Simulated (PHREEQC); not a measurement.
PHREEQC input (ion-association model, phreeqc.dat):

```
SOLUTION 1
  temp 25
  units mol/kgw
  pH 7 charge
  S(6) 0.1126
  Cu(2) 0.11
  Cl 0.0039
  Fe(3) 0.0013
END
```

Output (species under 1e-08 mol/kgw left out):

```
Initial solution 1.

-----------------------------Solution composition------------------------------

	Elements           Molality       Moles

	Cl                3.900e-03   3.900e-03
	Cu(2)             1.100e-01   1.100e-01
	Fe(3)             1.300e-03   1.300e-03
	S(6)              1.126e-01   1.126e-01

----------------------------Description of solution----------------------------

                                       pH  =   2.793      Charge balance
                                       pe  =   4.000
    Specific Conductance (µS/cm,  25°C)  = 10045
                        Density (g/cm³)  =   1.01469
                               Volume (L)  =   1.00329
                        Activity of water  =   0.997
                 Ionic strength (mol/kgw)  =   2.291e-01
                       Mass of water (kg)  =   1.000e+00
                 Total alkalinity (eq/kg)  =  -7.800e-03
                       Temperature (°C)  =  25.00
                  Electrical balance (eq)  =   1.652e-13
 Percent error, 100*(Cat-|An|)/(Cat+|An|)  =   0.00
                               Iterations  =  11
                                  Total H  = 1.110178e+02
                                  Total O  = 5.595668e+01

----------------------------Distribution of species----------------------------

                                               Log       Log       Log    mole V
   Species          Molality    Activity  Molality  Activity     Gamma  cm³/mol

   H+              2.031e-03   1.609e-03    -2.692    -2.793    -0.101      0.00
   H2O             5.551e+01   9.970e-01     1.744    -0.001     0.000     18.07
Cl            3.900e-03
   Cl-             3.720e-03   2.624e-03    -2.429    -2.581    -0.152     18.49
   CuCl+           1.784e-04   1.264e-04    -3.749    -3.898    -0.150      1.19
   FeCl+2          1.095e-06   3.109e-07    -5.961    -6.507    -0.547     (0)
   CuCl2           1.689e-07   1.781e-07    -6.772    -6.749     0.023     31.02
Cu(2)         1.100e-01
   Cu+2            5.689e-02   1.789e-02    -1.245    -1.747    -0.502    -25.71
   CuSO4           5.293e-02   5.580e-02    -1.276    -1.253     0.023     13.09
   CuCl+           1.784e-04   1.264e-04    -3.749    -3.898    -0.150      1.19
   CuCl2           1.689e-07   1.781e-07    -6.772    -6.749     0.023     31.02
   CuOH+           1.565e-07   1.108e-07    -6.806    -6.955    -0.150     (0)
   Cu2(OH)2+2      1.780e-08   5.373e-09    -7.750    -8.270    -0.520     (0)
Fe(3)         1.300e-03
   FeSO4+          9.001e-04   6.571e-04    -3.046    -3.182    -0.137     (0)
   Fe(SO4)2-       2.963e-04   2.196e-04    -3.528    -3.658    -0.130     (0)
   FeOH+2          5.525e-05   1.569e-05    -4.258    -4.804    -0.547     (0)
   Fe+3            3.187e-05   3.923e-06    -4.497    -5.406    -0.910     (0)
   FeHSO4+2        9.382e-06   2.832e-06    -5.028    -5.548    -0.520     (0)
   Fe(OH)2+        4.362e-06   3.218e-06    -5.360    -5.492    -0.132     (0)
   FeCl+2          1.095e-06   3.109e-07    -5.961    -6.507    -0.547     (0)
   Fe2(OH)2+4      7.979e-07   6.625e-09    -6.098    -8.179    -2.081     (0)
S(6)          1.126e-01
   SO4-2           5.494e-02   1.528e-02    -1.260    -1.816    -0.556     16.20
   CuSO4           5.293e-02   5.580e-02    -1.276    -1.253     0.023     13.09
   HSO4-           3.225e-03   2.391e-03    -2.491    -2.622    -0.130     40.68
   FeSO4+          9.001e-04   6.571e-04    -3.046    -3.182    -0.137     (0)
   Fe(SO4)2-       2.963e-04   2.196e-04    -3.528    -3.658    -0.130     (0)
   FeHSO4+2        9.382e-06   2.832e-06    -5.028    -5.548    -0.520     (0)

------------------------------Saturation indices-------------------------------

  Phase               SI** log IAP   log K(298 K,   1 atm)

  Fe(OH)3(a)       -1.92      2.97    4.89  Fe(OH)3
  Goethite          3.97      2.97   -1.00  FeOOH
  H2(g)           -13.64    -16.74   -3.10  H2
  H2O(g)           -1.50     -0.00    1.50  H2O
  Hematite          9.95      5.94   -4.01  Fe2O3
  O2(g)           -56.02    -58.91   -2.89  O2

**For a gas, SI = log10(fugacity). Fugacity = pressure * phi / 1 atm.
  For ideal gases, phi = 1.
```

No solid was allowed to form. Examples of supersaturated solids here: Hematite (slow to form), Goethite (slow to form). Others may be too. Rows of some solids may be left out of the saturation table. The pe isn't typed and stays at its default of 4, so the indices of metals, sulfur and redox gases mean little.
